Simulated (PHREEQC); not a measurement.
## Reverse-osmosis permeate: an equilibrium model

Model water analysis in mg/L, 25 °C, pH 6.34, pe 1.3:

| constituent | mg/L |
|---|---|
| Na | 4.23 |
| K | 0.162 |
| Ca | 0.609 |
| Mg | 0.427 |
| Cl | 0.821 |
| S(6) as SO4 | 6.13 |
| Alkalinity as HCO3 | 5.7 |
| Br | 0.461 |
| Ba | 0.252 |
| Fe(2) | 0.00527 |
| Sr | 0.162 |
| B | 0.0157 |

Valence states are taken as typed.

The numbers come from PHREEQC with the ion-association model, wateq4f.dat.

Each row changes one thing in this solution. Precipitation was switched off in this run.

| case | CO2 (mol/kgw) | HCO3- (mol/kgw) | MgSO4 (mol/kgw) | CaSO4 (mol/kgw) | NaSO4- (mol/kgw) | BaSO4 (mol/kgw) | SI of Barite (BaSO4) | SI of Celestite (SrSO4) |
|---|---|---|---|---|---|---|---|---|
| as made | 9.43e-5 | 9.38e-5 | 2.17e-7 | 1.60e-7 | 5.36e-8 | 4.77e-8 | -0.05 | -3.38 |
| all concentrations times 3 at the same typed pH | … | 0.000280 | 1.68e-6 | 1.24e-6 | 4.49e-7 | 3.61e-7 | +0.83 | … |
| pH from 6.34 to 7.34 at the same alkalinity | 9.35e-6 | 9.30e-5 | 2.17e-7 | 1.60e-7 | 5.36e-8 | 4.77e-8 | -0.05 | -3.38 |
| pH from 6.34 to 5.5 at the same alkalinity | 0.000672 | 9.66e-5 | 2.17e-7 | 1.60e-7 | 5.35e-8 | 4.77e-8 | -0.05 | -3.38 |
| K from 0.162 to 0.081 mg/L | 9.43e-5 | 9.38e-5 | 2.17e-7 | 1.60e-7 | 5.36e-8 | 4.77e-8 | -0.05 | -3.38 |
| Sr from 0.162 to 0.486 mg/L | 9.43e-5 | 9.38e-5 | 2.16e-7 | 1.59e-7 | 5.35e-8 | 4.76e-8 | -0.05 | … |

### Question
Complete the blanks.

### Answer

- all concentrations times 3 at the same typed pH, CO2 (mol/kgw): 0.000278
- all concentrations times 3 at the same typed pH, SI of Celestite (SrSO4): -2.49
- Sr from 0.162 to 0.486 mg/L, SI of Celestite (SrSO4): -2.90

Complexes and solids missing from the database can't appear. Some of these states are supersaturated (in Barite, for instance).
